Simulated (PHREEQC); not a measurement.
PHREEQC input (ion-association model, wateq4f.dat):

```
SOLUTION_SPECIES
  PO4-3 + 3H+ = H3PO4  # constants of phreeqc.dat
    -log_k 21.721
    -delta_h -10.1 kJ
SOLUTION 1
  temp 20
  units mmol/kgw
  pH 7 charge
  P 38
  N(5) 0.043
  S(6) 8.7
  Ni 8.7
  C(4) 1 CO2(g) -3.4
END
```

Output:

```
Initial solution 1.

-----------------------------Solution composition------------------------------

	Elements           Molality       Moles

	C(4)              1.546e-05   1.546e-05  Equilibrium with CO2(g)
	N(5)              4.300e-05   4.300e-05
	Ni                8.700e-03   8.700e-03
	P                 3.800e-02   3.800e-02
	S(6)              8.700e-03   8.700e-03

----------------------------Description of solution----------------------------

                                       pH  =   1.933      Charge balance
                                       pe  =   4.000
                        Activity of water  =   0.999
                 Ionic strength (mol/kgw)  =   3.974e-02
                       Mass of water (kg)  =   1.000e+00
                 Total alkalinity (eq/kg)  =  -3.804e-02
                       Total CO2 (mol/kg)  =   1.546e-05
                       Temperature (°C)  =  20.00
                  Electrical balance (eq)  =  -1.819e-14
 Percent error, 100*(Cat-|An|)/(Cat+|An|)  =  -0.00
                               Iterations  =   9
                                  Total H  = 1.111265e+02
                                  Total O  = 5.569318e+01

----------------------------Distribution of species----------------------------

                                               Log       Log       Log    mole V
   Species          Molality    Activity  Molality  Activity     Gamma  cm³/mol

   H+              1.350e-02   1.166e-02    -1.870    -1.933    -0.063      0.00
   OH-             7.024e-13   5.815e-13   -12.153   -12.235    -0.082     (0)
   H2O             5.551e+01   9.989e-01     1.744    -0.000     0.000     18.05
C(4)          1.546e-05
   CO2             1.546e-05   1.560e-05    -4.811    -4.807     0.004     (0)
   HCO3-           6.585e-10   5.546e-10    -9.181    -9.256    -0.075     (0)
   NiHCO3+         3.234e-10   2.702e-10    -9.490    -9.568    -0.078     (0)
   NiCO3           5.192e-14   5.240e-14   -13.285   -13.281     0.004     (0)
   CO3-2           3.979e-18   2.003e-18   -17.400   -17.698    -0.298     (0)
   Ni(CO3)2-2      3.742e-28   1.824e-28   -27.427   -27.739    -0.312     (0)
H(0)          2.007e-15
   H2              1.004e-15   1.013e-15   -14.998   -14.994     0.004     (0)
N(5)          4.300e-05
   NO3-            4.300e-05   3.541e-05    -4.367    -4.451    -0.084     (0)
Ni            8.700e-03
   Ni+2            7.241e-03   3.529e-03    -2.140    -2.452    -0.312     (0)
   NiSO4           1.459e-03   1.472e-03    -2.836    -2.832     0.004     (0)
   Ni(SO4)2-2      3.786e-07   1.845e-07    -6.422    -6.734    -0.312     (0)
   NiHCO3+         3.234e-10   2.702e-10    -9.490    -9.568    -0.078     (0)
   NiOH+           3.493e-11   2.918e-11   -10.457   -10.535    -0.078     (0)
   NiCO3           5.192e-14   5.240e-14   -13.285   -13.281     0.004     (0)
   Ni(OH)2         2.566e-18   2.589e-18   -17.591   -17.587     0.004     (0)
   Ni(OH)3-        2.654e-27   2.218e-27   -26.576   -26.654    -0.078     (0)
   Ni(CO3)2-2      3.742e-28   1.824e-28   -27.427   -27.739    -0.312     (0)
O(0)          0.000e+00
   O2              0.000e+00   0.000e+00   -64.037   -64.033     0.004     (0)
P             3.800e-02
   H3PO4           2.182e-02   2.202e-02    -1.661    -1.657     0.004     (0)
   H2PO4-          1.618e-02   1.363e-02    -1.791    -1.866    -0.075     (0)
   HPO4-2          1.420e-07   7.051e-08    -6.848    -7.152    -0.304     (0)
   PO4-3           1.189e-17   2.462e-18   -16.925   -17.609    -0.684     (0)
S(6)          8.700e-03
   SO4-2           4.516e-03   2.235e-03    -2.345    -2.651    -0.306     (0)
   HSO4-           2.724e-03   2.277e-03    -2.565    -2.643    -0.078     (0)
   NiSO4           1.459e-03   1.472e-03    -2.836    -2.832     0.004     (0)
   Ni(SO4)2-2      3.786e-07   1.845e-07    -6.422    -6.734    -0.312     (0)

------------------------------Saturation indices-------------------------------

  Phase               SI** log IAP   log K(293 K,   1 atm)

  Bunsenite       -11.34      1.41   12.75  NiO
  CO2(g)           -3.40     -4.81   -1.41  CO2
  H2(g)           -11.87    -14.99   -3.13  H2
  H2O(g)           -1.64     -0.00    1.64  H2O
  Morenosite       -2.71     -5.11   -2.40  NiSO4:7H2O
  Ni(OH)2          -9.01      1.41   10.42  Ni(OH)2
  Ni3(PO4)2       -11.27    -42.57  -31.30  Ni3(PO4)2
  Ni4(OH)6SO4     -32.86     -0.86   32.00  Ni4(OH)6SO4
  O2(g)           -61.18    -64.03   -2.85  O2
  Retgersite       -3.05     -5.11   -2.05  NiSO4:6H2O

**For a gas, SI = log10(fugacity). Fugacity = pressure * phi / 1 atm.
  For ideal gases, phi = 1.
```

This is a speciation only: nothing precipitates in the calculation. Species that the database lacks are ignored. H3PO4, which wateq4f.dat lacks, is added to it with the constant of phreeqc.dat. The database has no phosphate complexes of Ni. Rows of some solids may be left out of the saturation table. The pe isn't typed and stays at its default of 4, so the indices of metals, sulfur and redox gases mean little.
